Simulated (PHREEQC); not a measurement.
Predominance of As at 10 °C: total As 0.002 mol/kgw, in an inert sodium salt; pH is set by adding NaOH or an inert acid, and the ionic strength runs from 0.11 to 0.23 mol/kgw over the map. No CO2 enters from the air. The second axis is pe, inside the stability field of water, with full redox equilibrium. The run lets Arsenolite, As_native precipitate or redissolve, and no other solid.  Each point names the form that holds most of the As.

The numbers come from PHREEQC with the ion-association model, wateq4f.dat.

Problem. At pe = 6.5, how does the predominant form change with pH (grid from 1 to 13, step 1)?

Solution. H3AsO3 (aq) at pH 1 to 3; H2AsO4- at pH 4 to 6; HAsO4-2 at pH 7 to 11; AsO4-3 at pH 12 to 13.

Phases and species missing from the database can't appear, and slow reactions may keep a real system off this map. Constants without temperature data keep their 25 °C values here.
